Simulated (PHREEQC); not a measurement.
Predominance of Ag at 10 °C: total Ag 3e-08 mol/kgw, F 0.0065, P 0.00017, in an inert sodium salt; pH is set by adding NaOH or an inert acid, and the ionic strength runs from 0.12 to 0.25 mol/kgw over the map. No CO2 enters from the air. The second axis is pe, inside the stability field of water, with full redox equilibrium. Only these solids could form: Ag2O, Ag3PO4, AgMetal.  Each point names the form that holds most of the Ag.

All values are PHREEQC results (ion-association model, wateq4f.dat), not measurements.

### Question
Which form predominates at each of these points? (1) pH 1, pe 9.5 (Eh 0.53 V); (2) pH 13, pe 0.5 (Eh 0.03 V); (3) pH 5, pe 5 (Eh 0.28 V); (4) pH 3, pe 15.5 (Eh 0.87 V).

### Answer
(1) Ag+; (2) AgMetal (solid); (3) AgMetal (solid); (4) Ag+.

Phases and species missing from the database can't appear, and slow reactions may keep a real system off this map. H3PO4, which wateq4f.dat lacks, is added to it with the constant of phreeqc.dat. Constants without temperature data keep their 25 °C values here. The database has no phosphate complexes of Ag.
